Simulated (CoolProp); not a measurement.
The fluid at 293.15 K and 1.32 MPa expands adiabatically to 0.136 MPa with isentropic efficiency 0.8. The same conditions are run with several fluids, on thermodynamics alone (safety and materials aside).

The numbers come from the reference Helmholtz-energy equation of state of each fluid (R1123: Akasaka 2020; nitrous oxide: Lemmon 2006; C2F6 (R116): Lemmon 2006; CF4 (R14): Platzer 1990; R13: Platzer 1990) in CoolProp. The equations of Platzer and Polt are older, rougher fits.

```
fluid          work (kJ/kg)  final temperature (K)  final density (kg/m³)
-------------  ------------  ---------------------  ---------------------
R1123                  41.0                  220.2                   6.37
nitrous oxide          73.8                  189.9                   3.92
C2F6 (R116)            26.4                  244.5                   9.50
CF4 (R14)              41.0                  221.1                   6.60
R13                    32.9                  221.7                   7.98
```
